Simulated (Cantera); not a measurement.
A perfectly stirred reactor is fed with C2H4 : O2 : N2 = 1 : 2 : 7.52 (molar parts), equivalence ratio 1.5, at 110000 Pa; it is adiabatic with a 648 K inlet, and is followed from long to short residence time, starting on the burning branch (τ in s: 0.063, 0.022, 0.0079, 0.0028, 0.00099, 0.00035, 0.00012, 4.4e-05, 1.6e-05).

Model: GRI-Mech 3.0 (53 species, 325 reactions), integrated in Cantera. GRI-Mech 3.0 was tuned for natural gas; its chemistry of ethylene as a main component is partial and can be far from experiment.

One state of this run: T (K) = 2382; x C2H4 = 6.83e-6; x O2 = 0.000452; x H = 0.00741; x CH2O = 1.39e-6; x H2O = 0.118; x O = 0.000323. x: mole fraction; the columns are a selection and need not sum to one.

Which value of τ (s) does it belong to?
(A) 0.00099
(B) 1.6e-5
(C) 0.0079
(D) 4.4e-5

C, 0.0079
